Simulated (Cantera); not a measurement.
A closed system holds: 1 mol Ti(OiPr)4, 0.28 mol NH3, 11 mol N2, equilibrated at 8.50 mbar.

Cantera equilibrium calculation (NASA polynomials, part measured and part estimated; ideal gas, pure solids and liquids). Candidate condensed phases: C, C6H6, C7H8, C8H18, H2O, Ti, TiC, TiN, TiO, TiO2, Ti2O3, Ti3O5, Ti4O7; 139 gas species. The feed counts by its element totals alone. TiN, TiC: taken at fixed stoichiometry. Condensed phases not in the tables: solid solutions among these carbides, nitrides and lower oxides. Rates play no part.

log p: log10 of the partial pressure in bar; n: condensed amount in mol.

```json
[
 {"T (°C)": "752", "log p H2": "-2.35", "log p N2": "-2.46", "log p CO": "-3.21", "log p HCN": "?", "n C(graphite)": "10.00", "n TiO2(rutile)": "1.00", "n TiN(s)": "0", "n TiC(s)": "0"},
 {"T (°C)": "827", "log p H2": "-2.38", "log p N2": "-2.51", "log p CO": "-2.93", "log p HCN": "?", "n C(graphite)": "8.00", "n TiO2(rutile)": "0", "n TiN(s)": "1.00", "n TiC(s)": "0"},
 {"T (°C)": "902", "log p H2": "-2.37", "log p N2": "-2.51", "log p CO": "-2.93", "log p HCN": "?", "n C(graphite)": "8.00", "n TiO2(rutile)": "0", "n TiN(s)": "1.00", "n TiC(s)": "0"},
 {"T (°C)": "977", "log p H2": "-2.37", "log p N2": "-2.51", "log p CO": "-2.93", "log p HCN": "?", "n C(graphite)": "8.00", "n TiO2(rutile)": "0", "n TiN(s)": "1.00", "n TiC(s)": "0"},
 {"T (°C)": "1052", "log p H2": "-2.37", "log p N2": "-2.51", "log p CO": "-2.93", "log p HCN": "?", "n C(graphite)": "8.00", "n TiO2(rutile)": "0", "n TiN(s)": "1.00", "n TiC(s)": "0"},
 {"T (°C)": "1127", "log p H2": "-2.38", "log p N2": "-2.51", "log p CO": "-2.93", "log p HCN": "?", "n C(graphite)": "7.99", "n TiO2(rutile)": "0", "n TiN(s)": "1.00", "n TiC(s)": "0"},
 {"T (°C)": "1202", "log p H2": "-2.38", "log p N2": "-2.49", "log p CO": "-2.94", "log p HCN": "?", "n C(graphite)": "6.99", "n TiO2(rutile)": "0", "n TiN(s)": "0", "n TiC(s)": "1.00"},
 {"T (°C)": "1277", "log p H2": "-2.38", "log p N2": "-2.49", "log p CO": "-2.94", "log p HCN": "?", "n C(graphite)": "6.98", "n TiO2(rutile)": "0", "n TiN(s)": "0", "n TiC(s)": "1.00"},
 {"T (°C)": "1352", "log p H2": "-2.38", "log p N2": "-2.50", "log p CO": "-2.94", "log p HCN": "?", "n C(graphite)": "6.97", "n TiO2(rutile)": "0", "n TiN(s)": "0", "n TiC(s)": "1.00"},
 {"T (°C)": "1427", "log p H2": "-2.38", "log p N2": "-2.50", "log p CO": "-2.94", "log p HCN": "?", "n C(graphite)": "6.95", "n TiO2(rutile)": "0", "n TiN(s)": "0", "n TiC(s)": "1.00"}
]
```

Question: Fill in the missing entries.

Answer: 
- 752, log p HCN: -7.52
- 827, log p HCN: -7.09
- 902, log p HCN: -6.69
- 977, log p HCN: -6.34
- 1052, log p HCN: -6.02
- 1127, log p HCN: -5.75
- 1202, log p HCN: -5.49
- 1277, log p HCN: -5.27
- 1352, log p HCN: -5.06
- 1427, log p HCN: -4.88
